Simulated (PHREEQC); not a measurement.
Solution (25 °C): 0.0062 mol/kgw KH2PO4, 0.0019 mol/kgw Na2CO3 and 0.067 mol/kgw NaCl. Closed to the air; pH follows from the charge balance.

All values are PHREEQC results (ion-association model, phreeqc.dat), not measurements.

Precipitation was switched off in this run.

Task: What pH, specific conductance does the model give?

Result: pH 6.68; specific conductance 8020 µS/cm.

Task: In which forms is C present?

Result: HCO3- 72 %, CO2 26 %, NaHCO3 1.8 % of the C.
